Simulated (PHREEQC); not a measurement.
PHREEQC input (ion-association model, phreeqc.dat):

```
SOLUTION 1
  temp 25
  units mol/kgw
  pH 7 charge
  Cl 0.00508
  C(4) 0.0059
  Na 0.0059
  Li 0.00048
END
```

Output (species under 1e-10 mol/kgw left out):

```
Initial solution 1.

-----------------------------Solution composition------------------------------

	Elements           Molality       Moles

	C(4)              5.900e-03   5.900e-03
	Cl                5.080e-03   5.080e-03
	Li                4.800e-04   4.800e-04
	Na                5.900e-03   5.900e-03

----------------------------Description of solution----------------------------

                                       pH  =   5.766      Charge balance
                                       pe  =   4.000
    Specific Conductance (µS/cm,  25°C)  = 715
                        Density (g/cm³)  =   0.99737
                               Volume (L)  =   1.00324
                        Activity of water  =   1.000
                 Ionic strength (mol/kgw)  =   6.378e-03
                       Mass of water (kg)  =   1.000e+00
                 Total alkalinity (eq/kg)  =   1.300e-03
                       Total CO2 (mol/kg)  =   5.900e-03
                       Temperature (°C)  =  25.00
                  Electrical balance (eq)  =   7.728e-17
 Percent error, 100*(Cat-|An|)/(Cat+|An|)  =   0.00
                               Iterations  =   8
                                  Total H  = 1.110137e+02
                                  Total O  = 5.551932e+01

----------------------------Distribution of species----------------------------

                                               Log       Log       Log    mole V
   Species          Molality    Activity  Molality  Activity     Gamma  cm³/mol

   H+              1.847e-06   1.712e-06    -5.734    -5.766    -0.033      0.00
   OH-             6.440e-09   5.910e-09    -8.191    -8.228    -0.037     -4.06
   H2O             5.551e+01   9.997e-01     1.744    -0.000     0.000     18.07
C(4)          5.900e-03
   CO2             4.597e-03   4.604e-03    -2.337    -2.337     0.001     34.43
   HCO3-           1.298e-03   1.196e-03    -2.887    -2.922    -0.036     24.74
   NaHCO3          3.642e-06   3.647e-06    -5.439    -5.438     0.001      1.80
   (CO2)2          3.885e-07   3.891e-07    -6.411    -6.410     0.001     68.87
   CO3-2           4.549e-08   3.275e-08    -7.342    -7.485    -0.143     -5.09
   NaCO3-          3.600e-09   3.308e-09    -8.444    -8.480    -0.037     -0.96
Cl            5.080e-03
   Cl-             5.080e-03   4.664e-03    -2.294    -2.331    -0.037     18.12
Li            4.800e-04
   Li+             4.800e-04   4.426e-04    -3.319    -3.354    -0.035     -1.36
Na            5.900e-03
   Na+             5.896e-03   5.424e-03    -2.229    -2.266    -0.036     -1.41
   NaHCO3          3.642e-06   3.647e-06    -5.439    -5.438     0.001      1.80
   NaCO3-          3.600e-09   3.308e-09    -8.444    -8.480    -0.037     -0.96

------------------------------Saturation indices-------------------------------

  Phase               SI** log IAP   log K(298 K,   1 atm)

  CO2(g)           -0.87     -2.34   -1.47  CO2
  H2(g)           -19.58    -22.68   -3.10  H2
  H2O(g)           -1.50     -0.00    1.50  H2O
  Halite           -6.17     -4.60    1.57  NaCl
  O2(g)           -44.12    -47.01   -2.89  O2

**For a gas, SI = log10(fugacity). Fugacity = pressure * phi / 1 atm.
  For ideal gases, phi = 1.
```

No solid was allowed to form. Rows of some solids may be left out of the saturation table. The pe isn't typed and stays at its default of 4, so the indices of metals, sulfur and redox gases mean little.
